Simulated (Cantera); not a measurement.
A Cantera script and what it prints.

```python
import numpy as np
import cantera as ct

gas_names = """
    O3 N N2O O
""".split()
cond_names = """
    CrN(s) Cr2O3(s) Cr2O3(L)
""".split()


def load(file, names, dense=False):
    # The tables refer to 1 bar. Condensed volumes are neglected.
    table = {s.name: s for s in ct.Species.list_from_file(file)}
    out = []
    for n in names:
        d = dict(table[n].input_data)
        d["thermo"] = dict(d["thermo"], **{"reference-pressure": 1e5})
        if dense:
            d["equation-of-state"] = {"model": "constant-volume", "density": "1e6 g/cm^3"}
        out.append(ct.Species.from_dict(d))
    return out


species = {s.name: s for s in load("nasa_gas.yaml", gas_names) + load("nasa_condensed.yaml", cond_names)}
# Each term lists the table entries of one substance; the one whose range holds T is used.
reactions = {
    'O3(g) + 2 CrN = Cr2O3 + 2 N(g)':
        [(-1, ['O3']), (-2, ['CrN(s)']), (1, ['Cr2O3(s)', 'Cr2O3(L)']), (2, ['N'])],
    'N2O(g) + Cr2O3 = 2 CrN + 4 O(g)':
        [(-1, ['N2O']), (-1, ['Cr2O3(s)', 'Cr2O3(L)']), (2, ['CrN(s)']), (4, ['O'])],
}


def pick(names, T):
    return next(species[n] for n in names if species[n].thermo.min_temp <= T <= species[n].thermo.max_temp)


results = []
for label, terms in reactions.items():
    print(label)
    print("     T/K   dH/kJ  dS/(J/K)   dG/kJ   log10 K")
    for T in [300, 1148, 1248, 1348, 1448, 1548, 1648, 1748, 1848]:
        used = [(nu, pick(names, T)) for nu, names in terms]
        dH = sum(nu * s.thermo.h(T) for nu, s in used) / 1e6
        dS = sum(nu * s.thermo.s(T) for nu, s in used) / 1e3
        dG = dH - T * dS / 1e3
        logK = -dG * 1e6 / (ct.gas_constant * T * np.log(10))
        results.append((label, T, dH, dS, dG, logK, [s.name for _, s in used]))
        print(f"{T:8g} {dH:8.1f} {dS:8.1f} {dG:8.1f} {logK:8.2f}")
```

Result:

```
O3(g) + 2 CrN = Cr2O3 + 2 N(g)
     T/K   dH/kJ  dS/(J/K)   dG/kJ   log10 K
     300    -96.9     73.1   -118.8    20.69
    1148    -88.5     88.1   -189.6     8.63
    1248    -87.8     88.6   -198.5     8.31
    1348    -87.3     89.1   -207.4     8.04
    1448    -86.9     89.4   -216.3     7.80
    1548    -86.6     89.5   -225.2     7.60
    1648    -86.5     89.6   -234.2     7.42
    1748    -86.7     89.5   -243.1     7.27
    1848    -87.0     89.3   -252.1     7.13
N2O(g) + Cr2O3 = 2 CrN + 4 O(g)
     T/K   dH/kJ  dS/(J/K)   dG/kJ   log10 K
     300   1815.7    419.0   1689.9  -294.24
    1148   1828.4    443.2   1319.6   -60.04
    1248   1829.0    443.7   1275.2   -53.37
    1348   1829.5    444.2   1230.8   -47.69
    1448   1830.0    444.5   1186.4   -42.80
    1548   1830.5    444.8   1141.9   -38.53
    1648   1830.9    445.1   1097.4   -34.78
    1748   1831.3    445.3   1052.9   -31.46
    1848   1831.7    445.6   1008.3   -28.50
```

Source: NASA polynomial tables (part measured, part estimated), evaluated in Cantera. Condensed species are held in their standard states even where they would react or evaporate.
